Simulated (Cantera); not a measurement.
Cantera run:

```python
import numpy as np
import cantera as ct

gas_names = """
    NO H2 NH3 NbO2
""".split()
cond_names = """
    NbO(s) NbO(L)
""".split()


# ... load() reads the species with a 1 bar reference pressure and builds the phases ...
species = {s.name: s for s in load("nasa_gas.yaml", gas_names) + load("nasa_condensed.yaml", cond_names)}
# Each term lists the table entries of one substance; the one whose range holds T is used.
reactions = {
    '2 NbO + 2 NO(g) + 3 H2(g) = 2 NH3(g) + 2 NbO2(g)':
        [(-2, ['NbO(s)', 'NbO(L)']), (-2, ['NO']), (-3, ['H2']), (2, ['NH3']), (2, ['NbO2'])],
}


def pick(names, T):
    return next(species[n] for n in names if species[n].thermo.min_temp <= T <= species[n].thermo.max_temp)


results = []
for label, terms in reactions.items():
    print(label)
    print("     T/K   dH/kJ  dS/(J/K)   dG/kJ   log10 K")
    for T in [300, 2523, 2623, 2723, 2823, 2923]:
        used = [(nu, pick(names, T)) for nu, names in terms]
        dH = sum(nu * s.thermo.h(T) for nu, s in used) / 1e6
        dS = sum(nu * s.thermo.s(T) for nu, s in used) / 1e3
        dG = dH - T * dS / 1e3
        logK = -dG * 1e6 / (ct.gas_constant * T * np.log(10))
        results.append((label, T, dH, dS, dG, logK, [s.name for _, s in used]))
        print(f"{T:8g} {dH:8.1f} {dS:8.1f} {dG:8.1f} {logK:8.2f}")
```

Result:

```
2 NbO + 2 NO(g) + 3 H2(g) = 2 NH3(g) + 2 NbO2(g)
     T/K   dH/kJ  dS/(J/K)   dG/kJ   log10 K
     300    164.8     25.3    157.2   -27.37
    2523    -97.5   -150.2    281.5    -5.83
    2623   -101.4   -151.7    296.6    -5.91
    2723   -105.2   -153.2    311.8    -5.98
    2823   -109.1   -154.5    327.2    -6.05
    2923   -112.9   -155.9    342.7    -6.12
```

Source: NASA polynomial tables (part measured, part estimated), evaluated in Cantera. NbO: taken at fixed stoichiometry. Condensed species are held in their standard states even where they would react or evaporate.
